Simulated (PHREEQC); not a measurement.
PHREEQC input (ion-association model, phreeqc.dat):

```
SOLUTION 1
  temp 36
  units mol/kgw
  pH 7 charge
  Cl 0.13
  K 0.13
END
```

Output (species under 1e-08 mol/kgw left out):

```
Initial solution 1.

-----------------------------Solution composition------------------------------

	Elements           Molality       Moles

	Cl                1.300e-01   1.300e-01
	K                 1.300e-01   1.300e-01

----------------------------Description of solution----------------------------

                                       pH  =   6.805      Charge balance
                                       pe  =   4.000
    Specific Conductance (µS/cm,  36°C)  = 20034
                        Density (g/cm³)  =   0.99967
                               Volume (L)  =   1.01002
                        Activity of water  =   0.996
                 Ionic strength (mol/kgw)  =   1.300e-01
                       Mass of water (kg)  =   1.000e+00
                 Total alkalinity (eq/kg)  =   7.820e-18
                       Temperature (°C)  =  36.00
                  Electrical balance (eq)  =   9.196e-14
 Percent error, 100*(Cat-|An|)/(Cat+|An|)  =   0.00
                               Iterations  =   4
                                  Total H  = 1.110124e+02
                                  Total O  = 5.550622e+01

----------------------------Distribution of species----------------------------

                                               Log       Log       Log    mole V
   Species          Molality    Activity  Molality  Activity     Gamma  cm³/mol

   OH-             1.930e-07   1.423e-07    -6.714    -6.847    -0.132     -3.34
   H+              1.930e-07   1.567e-07    -6.714    -6.805    -0.091      0.00
   H2O             5.551e+01   9.956e-01     1.744    -0.002     0.000     18.13
Cl            1.300e-01
   Cl-             1.300e-01   9.665e-02    -0.886    -1.015    -0.129     18.60
K             1.300e-01
   K+              1.300e-01   9.628e-02    -0.886    -1.016    -0.130      9.59

------------------------------Saturation indices-------------------------------

  Phase               SI** log IAP   log K(309 K,   1 atm)

  H2(g)           -21.68    -24.81   -3.12  H2
  H2O(g)           -1.23     -0.00    1.23  H2O
  O2(g)           -36.39    -39.35   -2.96  O2
  Sylvite          -2.98     -2.03    0.95  KCl

**For a gas, SI = log10(fugacity). Fugacity = pressure * phi / 1 atm.
  For ideal gases, phi = 1.
```

No solid was allowed to form. At this temperature some constants are extrapolated from 25 °C, and those without enthalpy data are left unchanged. Rows of some solids may be left out of the saturation table. The pe isn't typed and stays at its default of 4, so the indices of metals, sulfur and redox gases mean little. Solids whose constants lack an enthalpy keep their 25 °C log K in the table.
